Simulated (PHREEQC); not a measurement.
PHREEQC input (ion-association model, wateq4f.dat):

```
SOLUTION 1
  temp 25
  units mol/kgw
  pH 7 charge
  F 0.0514
  Na 0.05
  Si 1.3e-05
END
```

Output (species under 1e-10 mol/kgw left out):

```
Initial solution 1.

-----------------------------Solution composition------------------------------

	Elements           Molality       Moles

	F                 5.140e-02   5.140e-02
	Na                5.000e-02   5.000e-02
	Si                1.300e-05   1.300e-05

----------------------------Description of solution----------------------------

                                       pH  =   4.725      Charge balance
                                       pe  =   4.000
                        Activity of water  =   0.998
                 Ionic strength (mol/kgw)  =   4.912e-02
                       Mass of water (kg)  =   1.000e+00
                 Total alkalinity (eq/kg)  =  -1.400e-03
                       Temperature (°C)  =  25.00
                  Electrical balance (eq)  =  -1.004e-17
 Percent error, 100*(Cat-|An|)/(Cat+|An|)  =  -0.00
                               Iterations  =  12
                                  Total H  = 1.110138e+02
                                  Total O  = 5.550622e+01

----------------------------Distribution of species----------------------------

                                               Log       Log       Log    mole V
   Species          Molality    Activity  Molality  Activity     Gamma  cm³/mol

   H+              2.204e-05   1.883e-05    -4.657    -4.725    -0.068      0.00
   OH-             6.530e-10   5.306e-10    -9.185    -9.275    -0.090     (0)
   H2O             5.551e+01   9.983e-01     1.744    -0.001     0.000     18.07
F             5.140e-02
   F-              4.887e-02   3.972e-02    -1.311    -1.401    -0.090     (0)
   HF              1.109e-03   1.122e-03    -2.955    -2.950     0.005     (0)
   NaF             9.144e-04   9.248e-04    -3.039    -3.034     0.005     (0)
   HF2-            2.104e-04   1.709e-04    -3.677    -3.767    -0.090     (0)
   SiF6-2          1.299e-05   6.056e-06    -4.886    -5.218    -0.331     (0)
   H2F2            3.242e-06   3.279e-06    -5.489    -5.484     0.005     (0)
Na            5.000e-02
   Na+             4.909e-02   4.047e-02    -1.309    -1.393    -0.084     (0)
   NaF             9.144e-04   9.248e-04    -3.039    -3.034     0.005     (0)
Si            1.300e-05
   SiF6-2          1.299e-05   6.056e-06    -4.886    -5.218    -0.331     (0)
   H4SiO4          7.958e-09   8.049e-09    -8.099    -8.094     0.005     (0)

------------------------------Saturation indices-------------------------------

  Phase               SI** log IAP   log K(298 K,   1 atm)

  Chalcedony       -4.54     -8.09   -3.55  SiO2
  Cristobalite     -4.51     -8.09   -3.59  SiO2
  H2(g)           -17.45    -20.60   -3.15  H2
  H2O(g)           -1.51     -0.00    1.51  H2O
  O2(g)           -48.29    -51.18   -2.89  O2
  Quartz           -4.11     -8.09   -3.98  SiO2
  Silicagel        -5.07     -8.09   -3.02  SiO2
  SiO2(a)          -5.38     -8.09   -2.71  SiO2

**For a gas, SI = log10(fugacity). Fugacity = pressure * phi / 1 atm.
  For ideal gases, phi = 1.
```

Precipitation was switched off in this run. SiF6-2 is the database's only silicon fluoride. Rows of some solids may be left out of the saturation table. The pe isn't typed and stays at its default of 4, so the indices of metals, sulfur and redox gases mean little.
